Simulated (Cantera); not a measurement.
A Cantera script and what it prints.

```python
import numpy as np
import cantera as ct

gas_names = """
    N2 N2O
""".split()
cond_names = """
    ZrO2(a) ZrO2(b) ZrO2(L) Zr(a) Zr(b) Zr(L)
""".split()


# ... load() reads the species with a 1 bar reference pressure and builds the phases ...
species = {s.name: s for s in load("nasa_gas.yaml", gas_names) + load("nasa_condensed.yaml", cond_names)}
# Each term lists the table entries of one substance; the one whose range holds T is used.
reactions = {
    'ZrO2 + 2 N2(g) = Zr + 2 N2O(g)':
        [(-1, ['ZrO2(a)', 'ZrO2(b)', 'ZrO2(L)']), (-2, ['N2']), (1, ['Zr(a)', 'Zr(b)', 'Zr(L)']), (2, ['N2O'])],
}


def pick(names, T):
    return next(species[n] for n in names if species[n].thermo.min_temp <= T <= species[n].thermo.max_temp)


results = []
for label, terms in reactions.items():
    print(label)
    print("     T/K   dH/kJ  dS/(J/K)   dG/kJ   log10 K")
    for T in [300, 1123, 1273, 1423, 1573, 1723, 1873, 2023]:
        used = [(nu, pick(names, T)) for nu, names in terms]
        dH = sum(nu * s.thermo.h(T) for nu, s in used) / 1e6
        dS = sum(nu * s.thermo.s(T) for nu, s in used) / 1e3
        dG = dH - T * dS / 1e3
        logK = -dG * 1e6 / (ct.gas_constant * T * np.log(10))
        results.append((label, T, dH, dS, dG, logK, [s.name for _, s in used]))
        print(f"{T:8g} {dH:8.1f} {dS:8.1f} {dG:8.1f} {logK:8.2f}")
```

It prints:

```
ZrO2 + 2 N2(g) = Zr + 2 N2O(g)
     T/K   dH/kJ  dS/(J/K)   dG/kJ   log10 K
     300   1260.6     45.2   1247.1  -217.13
    1123   1256.8     37.0   1215.3   -56.53
    1273   1260.5     40.2   1209.3   -49.62
    1423   1260.2     40.0   1203.3   -44.17
    1573   1254.5     36.1   1197.7   -39.77
    1723   1255.4     36.7   1192.2   -36.14
    1873   1256.6     37.3   1186.7   -33.09
    2023   1258.0     38.0   1181.0   -30.49
```

Source: NASA polynomial tables (part measured, part estimated), evaluated in Cantera. Condensed species are held in their standard states even where they would react or evaporate.
